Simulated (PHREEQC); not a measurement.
PHREEQC input (ion-association model, wateq4f.dat):

```
SOLUTION 1
  temp 25
  units mmol/kgw
  pH 7 charge
  F 17
  K 8.5
  N(-3) 0.088
  As(5) 2.1
END
```

Output (species under 1e-10 mol/kgw left out):

```
Initial solution 1.

-----------------------------Solution composition------------------------------

	Elements           Molality       Moles

	As(5)             2.100e-03   2.100e-03
	F                 1.700e-02   1.700e-02
	K                 8.500e-03   8.500e-03
	N(-3)             8.800e-05   8.800e-05

----------------------------Description of solution----------------------------

                                       pH  =   3.066      Charge balance
                                       pe  =   4.000
                        Activity of water  =   1.000
                 Ionic strength (mol/kgw)  =   9.527e-03
                       Mass of water (kg)  =   1.000e+00
                 Total alkalinity (eq/kg)  =  -1.051e-02
                       Temperature (°C)  =  25.00
                  Electrical balance (eq)  =  -3.506e-14
 Percent error, 100*(Cat-|An|)/(Cat+|An|)  =  -0.00
                               Iterations  =   7
                                  Total H  = 1.110275e+02
                                  Total O  = 5.551462e+01

----------------------------Distribution of species----------------------------

                                               Log       Log       Log    mole V
   Species          Molality    Activity  Molality  Activity     Gamma  cm³/mol

   H+              9.392e-04   8.592e-04    -3.027    -3.066    -0.039      0.00
   H2O             5.551e+01   9.995e-01     1.744    -0.000     0.000     18.07
As(5)         2.100e-03
   H2AsO4-         1.819e-03   1.644e-03    -2.740    -2.784    -0.044     (0)
   H3AsO4          2.812e-04   2.818e-04    -3.551    -3.550     0.001     (0)
   HAsO4-2         1.983e-07   1.324e-07    -6.703    -6.878    -0.176     (0)
F             1.700e-02
   HF              8.653e-03   8.672e-03    -2.063    -2.062     0.001     (0)
   F-              7.460e-03   6.729e-03    -2.127    -2.172    -0.045     (0)
   HF2-            2.482e-04   2.239e-04    -3.605    -3.650    -0.045     (0)
   H2F2            1.955e-04   1.960e-04    -3.709    -3.708     0.001     (0)
K             8.500e-03
   K+              8.500e-03   7.670e-03    -2.071    -2.115    -0.045     (0)
N(-3)         8.800e-05
   NH4+            8.800e-05   7.954e-05    -4.056    -4.099    -0.044     (0)

------------------------------Saturation indices-------------------------------

  Phase               SI** log IAP   log K(298 K,   1 atm)

  As2O5(cr)       -15.33     -7.10    8.23  As2O5
  H2(g)           -14.13    -17.28   -3.15  H2
  H2O(g)           -1.51     -0.00    1.51  H2O
  NH3(g)          -12.05    -10.28    1.77  NH3
  O2(g)           -54.92    -57.82   -2.89  O2

**For a gas, SI = log10(fugacity). Fugacity = pressure * phi / 1 atm.
  For ideal gases, phi = 1.
```

This is a speciation only: nothing precipitates in the calculation. Species that the database lacks are ignored. Rows of some solids may be left out of the saturation table. The pe isn't typed and stays at its default of 4, so the indices of metals, sulfur and redox gases mean little.
